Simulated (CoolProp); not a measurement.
A single-stage vapour-compression cycle with the fluid: evaporating at 299.15 K (dew point), condensing at 353.15 K (bubble point), superheat 2 K, subcooling 8 K, compressor efficiency 0.85, no pressure losses. The same conditions are run with several fluids, on thermodynamics alone (safety and materials aside).

The numbers come from the reference Helmholtz-energy equation of state of each fluid (isopentane: Lemmon 2006; R1233zd(E): Akasaka 2022; R1224YDZ: Akasaka 2023; n-perfluorobutane: Gao 2022; n-hexane: Thol 2019; R236EA: Rui 2013) in CoolProp.

Question: Rank isopentane, R1233zd(E), R1224YDZ, n-perfluorobutane, n-hexane, R236EA by cooling COP, highest first.

Answer: n-hexane (3.94), R1233zd(E) (3.89), isopentane (3.84), R1224YDZ (3.76), R236EA (3.57), n-perfluorobutane (2.57)

| fluid | pressure ratio | discharge temperature (K) | refrigerating effect (kJ/kg) | volumetric capacity (kJ/m³) |
|---|---|---|---|---|
| isopentane | 4.81 | 353.1 | 237 | 678 |
| R1233zd(E) | 4.88 | 353.7 | 135 | 998 |
| R1224YDZ | 4.81 | 353.1 | 110 | 1060 |
| n-perfluorobutane | 4.19 | 353.1 | 34.5 | 1000 |
| n-hexane | 6.77 | 353.2 | 259 | 191 |
| R236EA | 4.70 | 353.1 | 96.7 | 1350 |

The compression ends wet for: isopentane; R1224YDZ; n-perfluorobutane; n-hexane; R236EA.
